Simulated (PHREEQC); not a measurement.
PHREEQC input (ion-association model, wateq4f.dat):

```
SOLUTION 1
  temp 20
  units mol/kgw
  pH 7 charge
  C(4) 0.027
  K 0.027
  B 0.000256
  Na 0.253128
  Cl 0.253
END
```

Output (species under 1e-10 mol/kgw left out):

```
Initial solution 1.

-----------------------------Solution composition------------------------------

	Elements           Molality       Moles

	B                 2.560e-04   2.560e-04
	C(4)              2.700e-02   2.700e-02
	Cl                2.530e-01   2.530e-01
	K                 2.700e-02   2.700e-02
	Na                2.531e-01   2.531e-01

----------------------------Description of solution----------------------------

                                       pH  =   7.988      Charge balance
                                       pe  =   4.000
                        Activity of water  =   0.991
                 Ionic strength (mol/kgw)  =   2.784e-01
                       Mass of water (kg)  =   1.000e+00
                 Total alkalinity (eq/kg)  =   2.713e-02
                       Total CO2 (mol/kg)  =   2.700e-02
                       Temperature (°C)  =  20.00
                  Electrical balance (eq)  =   5.887e-10
 Percent error, 100*(Cat-|An|)/(Cat+|An|)  =   0.00
                               Iterations  =   6
                                  Total H  = 1.110392e+02
                                  Total O  = 5.558757e+01

----------------------------Distribution of species----------------------------

                                               Log       Log       Log    mole V
   Species          Molality    Activity  Molality  Activity     Gamma  cm³/mol

   OH-             9.600e-07   6.546e-07    -6.018    -6.184    -0.166     (0)
   H+              1.306e-08   1.027e-08    -7.884    -7.988    -0.104      0.00
   H2O             5.551e+01   9.905e-01     1.744    -0.004     0.000     18.05
B             2.560e-04
   H3BO3           2.363e-04   2.519e-04    -3.627    -3.599     0.028     (0)
   H2BO3-          1.975e-05   1.286e-05    -4.704    -4.891    -0.186     (0)
C(4)          2.700e-02
   HCO3-           2.435e-02   1.772e-02    -1.614    -1.752    -0.138     (0)
   NaHCO3          1.713e-03   1.826e-03    -2.766    -2.738     0.028     (0)
   CO2             4.153e-04   4.428e-04    -3.382    -3.354     0.028     (0)
   NaCO3-          2.636e-04   1.918e-04    -3.579    -3.717    -0.138     (0)
   CO3-2           2.590e-04   7.265e-05    -3.587    -4.139    -0.552     (0)
Cl            2.530e-01
   Cl-             2.530e-01   1.742e-01    -0.597    -0.759    -0.162     (0)
K             2.700e-02
   K+              2.700e-02   1.859e-02    -1.569    -1.731    -0.162     (0)
Na            2.531e-01
   Na+             2.512e-01   1.833e-01    -0.600    -0.737    -0.137     (0)
   NaHCO3          1.713e-03   1.826e-03    -2.766    -2.738     0.028     (0)
   NaCO3-          2.636e-04   1.918e-04    -3.579    -3.717    -0.138     (0)

------------------------------Saturation indices-------------------------------

  Phase               SI** log IAP   log K(293 K,   1 atm)

  CO2(g)           -1.95     -3.35   -1.41  CO2
  H2(g)           -23.98    -27.10   -3.13  H2
  H2O(g)           -1.65     -0.00    1.64  H2O
  Halite           -3.07     -1.50    1.57  NaCl
  Nahcolite        -1.89     -2.49   -0.59  NaHCO3
  Natron           -4.15     -5.65   -1.51  Na2CO3:10H2O
  O2(g)           -36.97    -39.82   -2.85  O2
  Thermonatrite    -5.78     -5.62    0.16  Na2CO3:H2O
  Trona            -7.54     -8.11   -0.57  NaHCO3:Na2CO3:2H2O

**For a gas, SI = log10(fugacity). Fugacity = pressure * phi / 1 atm.
  For ideal gases, phi = 1.
```

This is a speciation only: nothing precipitates in the calculation. Complexes and solids missing from the database can't appear. Rows of some solids may be left out of the saturation table. The pe isn't typed and stays at its default of 4, so the indices of metals, sulfur and redox gases mean little.
